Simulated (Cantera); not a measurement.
Input: 1 mol acetone, 0.01 mol NH₃, 0.39 mol H₂, at 7.50 Torr.

Method: chemical equilibrium by Gibbs-energy minimisation in Cantera with the NASA 1993 tables (ideal gas, pure condensed phases). Candidate condensed phases: C, C₆H₆, C₇H₈, C₈H₁₈, H₂O; 136 gas species. The feed counts by its element totals alone. Kinetics and transport are ignored. All values below are at 2198 K.

Base state: H₂ 0.728, CO 0.221, H 0.0475, C₂H₂ (acetylene) 0.00184, N₂ 0.000733, HCN 0.000692, HNC 5.45e-5 (mole fractions); condensed: C(graphite).

**Question.** What changes in the equilibrium state with this change: NH₃ from 0.01 to 0.21 mol?

**Answer.** 
```
species             before     after
----------------  --------  --------
H₂                   0.728     0.725
CO                   0.221     0.203
H                   0.0475    0.0474
N₂                0.000733    0.0194
HCN               0.000692   0.00355
HNC                5.45e-5  0.000280
C(graphite), mol      1.98      1.96
```
